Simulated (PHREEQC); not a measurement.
PHREEQC input (ion-association model, phreeqc.dat):

```
SOLUTION 1
  temp 51
  units mol/kgw
  pH 7 charge
  S(6) 0.27007
  Mn(2) 0.27
  N(5) 0.0031
  K 0.0031
  Zn 7e-05
END
```

Output (species under 1e-12 mol/kgw left out):

```
Initial solution 1.

-----------------------------Solution composition------------------------------

	Elements           Molality       Moles

	K                 3.100e-03   3.100e-03
	Mn(2)             2.700e-01   2.700e-01
	N(5)              3.100e-03   3.100e-03
	S(6)              2.701e-01   2.701e-01
	Zn                7.000e-05   7.000e-05

----------------------------Description of solution----------------------------

                                       pH  =   5.986      Charge balance
                                       pe  =   4.000
    Specific Conductance (µS/cm,  51°C)  = 25381
                        Density (g/cm³)  =   1.02549
                               Volume (L)  =   1.01521
                        Activity of water  =   0.993
                 Ionic strength (mol/kgw)  =   4.559e-01
                       Mass of water (kg)  =   1.000e+00
                 Total alkalinity (eq/kg)  =   1.655e-16
                       Temperature (°C)  =  51.00
                  Electrical balance (eq)  =   1.421e-16
 Percent error, 100*(Cat-|An|)/(Cat+|An|)  =   0.00
                               Iterations  =  19
                                  Total H  = 1.110124e+02
                                  Total O  = 5.659580e+01

----------------------------Distribution of species----------------------------

                                               Log       Log       Log    mole V
   Species          Molality    Activity  Molality  Activity     Gamma  cm³/mol

   H+              1.359e-06   1.032e-06    -5.867    -5.986    -0.120      0.00
   OH-             8.914e-08   5.592e-08    -7.050    -7.252    -0.202     -2.54
   H2O             5.551e+01   9.934e-01     1.744    -0.003     0.000     18.24
K             3.100e-03
   K+              2.534e-03   1.615e-03    -2.596    -2.792    -0.196     10.16
   KSO4-           5.660e-04   3.885e-04    -3.247    -3.411    -0.163     35.10
Mn(2)         2.700e-01
   MnSO4           1.565e-01   1.739e-01    -0.805    -0.760     0.046     14.17
   Mn+2            1.135e-01   2.747e-02    -0.945    -1.561    -0.616    -16.70
   MnOH+           7.069e-06   4.775e-06    -5.151    -5.321    -0.170     (0)
   Mn(NO3)2        3.314e-07   3.681e-07    -6.480    -6.434     0.046     35.82
N(5)          3.100e-03
   NO3-            3.099e-03   1.885e-03    -2.509    -2.725    -0.216     31.88
   Mn(NO3)2        3.314e-07   3.681e-07    -6.480    -6.434     0.046     35.82
S(6)          2.701e-01
   MnSO4           1.565e-01   1.739e-01    -0.805    -0.760     0.046     14.17
   SO4-2           1.129e-01   2.255e-02    -0.947    -1.647    -0.699     19.17
   KSO4-           5.660e-04   3.885e-04    -3.247    -3.411    -0.163     35.10
   ZnSO4           2.833e-05   3.147e-05    -4.548    -4.502     0.046     18.68
   Zn(SO4)2-2      1.785e-05   4.799e-06    -4.748    -5.319    -0.571      6.51
   HSO4-           5.843e-06   4.208e-06    -5.233    -5.376    -0.143     41.99
Zn            7.000e-05
   ZnSO4           2.833e-05   3.147e-05    -4.548    -4.502     0.046     18.68
   Zn+2            2.377e-05   4.951e-06    -4.624    -5.305    -0.681    -25.39
   Zn(SO4)2-2      1.785e-05   4.799e-06    -4.748    -5.319    -0.571      6.51
   ZnOH+           4.454e-08   3.207e-08    -7.351    -7.494    -0.143     (0)
   Zn(OH)2         5.204e-11   5.780e-11   -10.284   -10.238     0.046     (0)

------------------------------Saturation indices-------------------------------

  Phase               SI** log IAP   log K(324 K,   1 atm)

  H2(g)           -20.09    -23.23   -3.14  H2
  H2O(g)           -0.90     -0.00    0.89  H2O
  Hausmannite      -3.92     51.20   55.11  Mn3O4
  Manganite        -4.95     20.39   25.34  MnOOH
  O2(g)           -35.18    -38.22   -3.03  O2
  Pyrochroite      -4.79     10.41   15.20  Mn(OH)2
  Pyrolusite       -7.18     30.38   37.55  MnO2:H2O
  Zn(OH)2(e)       -4.84      6.66   11.50  Zn(OH)2

**For a gas, SI = log10(fugacity). Fugacity = pressure * phi / 1 atm.
  For ideal gases, phi = 1.
```

No solid was allowed to form. Away from 25 °C the constants follow the database's enthalpies or fits; those with neither stay at their 25 °C values. Rows of some solids may be left out of the saturation table. The pe isn't typed and stays at its default of 4, so the indices of metals, sulfur and redox gases mean little. Solids whose constants lack an enthalpy keep their 25 °C log K in the table.
